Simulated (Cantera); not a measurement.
What does this Cantera script print?

```python
import numpy as np
import cantera as ct

gas_names = """
    Fe2CL6 N FeCL2 HCL CL
""".split()
cond_names = """
    NH4CL(a) NH4CL(b) Fe(a) Fe(c) Fe(d) Fe(L)
""".split()


def load(file, names, dense=False):
    # The tables refer to 1 bar. Condensed volumes are neglected.
    table = {s.name: s for s in ct.Species.list_from_file(file)}
    out = []
    for n in names:
        d = dict(table[n].input_data)
        d["thermo"] = dict(d["thermo"], **{"reference-pressure": 1e5})
        if dense:
            d["equation-of-state"] = {"model": "constant-volume", "density": "1e6 g/cm^3"}
        out.append(ct.Species.from_dict(d))
    return out


species = {s.name: s for s in load("nasa_gas.yaml", gas_names) + load("nasa_condensed.yaml", cond_names)}
# Each term lists the table entries of one substance; the one whose range holds T is used.
reactions = {
    '3 Fe2Cl6(g) + 2 NH4Cl = 2 N(g) + 6 FeCl2(g) + 8 HCl(g)':
        [(-3, ['Fe2CL6']), (-2, ['NH4CL(a)', 'NH4CL(b)']), (2, ['N']), (6, ['FeCL2']), (8, ['HCL'])],
    '2 Cl(g) + Fe = FeCl2(g)':
        [(-2, ['CL']), (-1, ['Fe(a)', 'Fe(c)', 'Fe(d)', 'Fe(L)']), (1, ['FeCL2'])],
}


def pick(names, T):
    return next(species[n] for n in names if species[n].thermo.min_temp <= T <= species[n].thermo.max_temp)


results = []
for label, terms in reactions.items():
    print(label)
    print("     T/K   dH/kJ  dS/(J/K)   dG/kJ   log10 K")
    for T in [398, 448, 498, 548, 598, 648, 698, 748]:
        used = [(nu, pick(names, T)) for nu, names in terms]
        dH = sum(nu * s.thermo.h(T) for nu, s in used) / 1e6
        dS = sum(nu * s.thermo.s(T) for nu, s in used) / 1e3
        dG = dH - T * dS / 1e3
        logK = -dG * 1e6 / (ct.gas_constant * T * np.log(10))
        results.append((label, T, dH, dS, dG, logK, [s.name for _, s in used]))
        print(f"{T:8g} {dH:8.1f} {dS:8.1f} {dG:8.1f} {logK:8.2f}")
```

Result:

```
3 Fe2Cl6(g) + 2 NH4Cl = 2 N(g) + 6 FeCl2(g) + 8 HCl(g)
     T/K   dH/kJ  dS/(J/K)   dG/kJ   log10 K
     398   1944.0   1770.6   1239.3  -162.64
     448   1938.2   1756.9   1151.1  -134.21
     498   1925.9   1730.4   1064.2  -111.62
     548   1921.7   1722.3    977.9   -93.21
     598   1916.9   1714.0    892.0   -77.91
     648   1911.8   1705.7    806.5   -65.01
     698   1906.1   1697.3    721.4   -53.98
     748   1900.0   1688.9    636.7   -44.46
2 Cl(g) + Fe = FeCl2(g)
     T/K   dH/kJ  dS/(J/K)   dG/kJ   log10 K
     398   -384.8    -61.9   -360.2    47.27
     448   -385.5    -63.5   -357.0    41.63
     498   -386.2    -65.1   -353.8    37.11
     548   -387.0    -66.6   -350.5    33.41
     598   -387.8    -68.0   -347.2    30.32
     648   -388.7    -69.3   -343.7    27.71
     698   -389.5    -70.6   -340.2    25.46
     748   -390.5    -71.9   -336.7    23.51
```

Source: NASA polynomial tables (part measured, part estimated), evaluated in Cantera. Condensed species are held in their standard states even where they would react or evaporate.
